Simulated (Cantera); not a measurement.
Source: NASA polynomial tables (part measured, part estimated), evaluated in Cantera. Values are per mole of reaction as written; species without (g) are pure solids or liquids, kept so even where they would boil at 1 bar. TiO: taken at fixed stoichiometry.

2 N₂O(g) + 3 Ti₃O₅ → 9 TiO(g) + 4 NO₂(g)

```csv
T (K),ΔH° (kJ),ΔS° (J/K),ΔG° (kJ),log10 K,condensed phases
300,7840.5,2233.2,7170.6,-1248.48,Ti₃O₅(s)
775,(withheld),(withheld),(withheld),(withheld),Ti₃O₅(s)
925,7702.2,1970.7,5879.3,-332.00,Ti₃O₅(s)
1075,(withheld),(withheld),(withheld),(withheld),Ti₃O₅(s)
1225,7643.4,1915.9,5296.4,-225.84,Ti₃O₅(s)
1375,7609.6,1889.9,5011.0,-190.36,Ti₃O₅(s)
1525,7572.9,1864.6,4729.4,-161.99,Ti₃O₅(s)
1675,7533.1,1839.7,4451.6,-138.82,Ti₃O₅(s)
1825,7490.3,1815.2,4177.5,-119.56,Ti₃O₅(s)
1975,(withheld),(withheld),(withheld),(withheld),Ti₃O₅(s)
2125,(withheld),(withheld),(withheld),(withheld),Ti₃O₅(l)
2275,6828.8,1492.5,3433.4,-78.83,Ti₃O₅(l)
```

Question: What belongs in the gaps?

Answer: 
- 775, ΔH° (kJ): 7727.8
- 775, ΔS° (J/K): 2000.9
- 775, ΔG° (kJ): 6177.1
- 775, log10 K: -416.33
- 1075, ΔH° (kJ): 7674.2
- 1075, ΔS° (J/K): 1942.7
- 1075, ΔG° (kJ): 5585.8
- 1075, log10 K: -271.41
- 1975, ΔH° (kJ): 7444.4
- 1975, ΔS° (J/K): 1791.1
- 1975, ΔG° (kJ): 3907.0
- 1975, log10 K: -103.33
- 2125, ΔH° (kJ): 6880.0
- 2125, ΔS° (J/K): 1515.8
- 2125, ΔG° (kJ): 3659.0
- 2125, log10 K: -89.94
